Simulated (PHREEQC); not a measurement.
PHREEQC input (acid-base model without metal-ligand complexes, phreeqc.dat):

```
SOLUTION 1
  temp 25
  units mol/kgw
  pH 7 charge
  Cl 1.56
  Li 0.76
  Mn(2) 0.28
  Mg 0.12
END
```

Output (species under 1e-08 mol/kgw left out):

```
Initial solution 1.

-----------------------------Solution composition------------------------------

	Elements           Molality       Moles

	Cl                1.560e+00   1.560e+00
	Li                7.600e-01   7.600e-01
	Mg                1.200e-01   1.200e-01
	Mn(2)             2.800e-01   2.800e-01

----------------------------Description of solution----------------------------

                                       pH  =   5.896      Charge balance
                                       pe  =   4.000
    Specific Conductance (µS/cm,  25°C)  = 91014
                        Density (g/cm³)  =   1.05134
                               Volume (L)  =   1.02620
                        Activity of water  =   0.954
                 Ionic strength (mol/kgw)  =   1.960e+00
                       Mass of water (kg)  =   1.000e+00
                 Total alkalinity (eq/kg)  =  -1.385e-16
                       Temperature (°C)  =  25.00
                  Electrical balance (eq)  =   3.392e-14
 Percent error, 100*(Cat-|An|)/(Cat+|An|)  =   0.00
                               Iterations  =   5
                                  Total H  = 1.110124e+02
                                  Total O  = 5.550622e+01

----------------------------Distribution of species----------------------------

                                               Log       Log       Log    mole V
   Species          Molality    Activity  Molality  Activity     Gamma  cm³/mol

   H+              1.750e-06   1.270e-06    -5.757    -5.896    -0.139      0.00
   OH-             1.427e-08   7.598e-09    -7.846    -8.119    -0.274     -0.68
   H2O             5.551e+01   9.538e-01     1.744    -0.021     0.000     18.07
Cl            1.560e+00
   Cl-             1.560e+00   9.098e-01     0.193    -0.041    -0.234     19.28
Li            7.600e-01
   Li+             7.600e-01   4.908e-01    -0.119    -0.309    -0.190     -0.29
Mg            1.200e-01
   Mg+2            1.200e-01   4.591e-02    -0.921    -1.338    -0.417    -19.64
   MgOH+           1.890e-07   1.251e-07    -6.724    -6.903    -0.179     (0)
Mn(2)         2.800e-01
   Mn+2            2.800e-01   4.869e-02    -0.553    -1.313    -0.760    -15.24
   MnOH+           1.546e-06   9.395e-07    -5.811    -6.027    -0.216     (0)

------------------------------Saturation indices-------------------------------

  Phase               SI** log IAP   log K(298 K,   1 atm)

  H2(g)           -19.84    -22.94   -3.10  H2
  H2O(g)           -1.52     -0.02    1.50  H2O
  Hausmannite      -9.88     51.15   61.03  Mn3O4
  Manganite        -5.01     20.33   25.34  MnOOH
  O2(g)           -43.64    -46.54   -2.89  O2
  Pyrochroite      -4.76     10.44   15.20  Mn(OH)2
  Pyrolusite      -11.17     30.21   41.38  MnO2:H2O

**For a gas, SI = log10(fugacity). Fugacity = pressure * phi / 1 atm.
  For ideal gases, phi = 1.
```

No solid was allowed to form. Caution: at this ionic strength the ion-association model is outside its range; a Pitzer model would be the better tool where its parameters exist. Complexes and solids missing from the database can't appear. Rows of some solids may be left out of the saturation table. The pe isn't typed and stays at its default of 4, so the indices of metals, sulfur and redox gases mean little.
